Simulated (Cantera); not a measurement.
A closed system holds: 1 mol SiC, 2.4 mol CO2, 32 mol N2, at 1 atm.

Equilibrium computed with Cantera from the NASA thermochemical tables; the gas is ideal and each condensed phase is pure. Candidate condensed phases: C, Si, SiC, SiO2, Si2N2O, Si3N4; 34 gas species. The tables hold silica as quartz up to 1696 K and as liquid above; real silica turns to tridymite and cristobalite and melts near 1996 K. Equilibrium is a limit: real reactors are often held back by kinetics, nucleation or transport. All values below are at 1325 K.

Base state: N2 0.920, CO 0.0804, CO2 2.53e-5 (mole fractions); condensed: C(graphite) + SiO2(β-quartz).

Problem. What changes in the equilibrium state with this change: CO2 from 2.4 to 0.076 mol?

Solution. 
```
species               before    after
-------------------  -------  -------
N2                     0.920    1.000
CO                    0.0804  2.75e-6
CO2                  2.53e-5    <1e-9
C(graphite), mol       0.601     1.08
SiO2(β-quartz), mol     1.00        0
Si2N2O(s), mol             0    0.152
Si3N4(s), mol              0    0.232
```
N2 is the only nitrogen source here; it is nearly inert below about 1500 K, so the nitride shown seldom forms there in practice. Mutual solubility and eutectic melting of coexisting phases are not modelled.
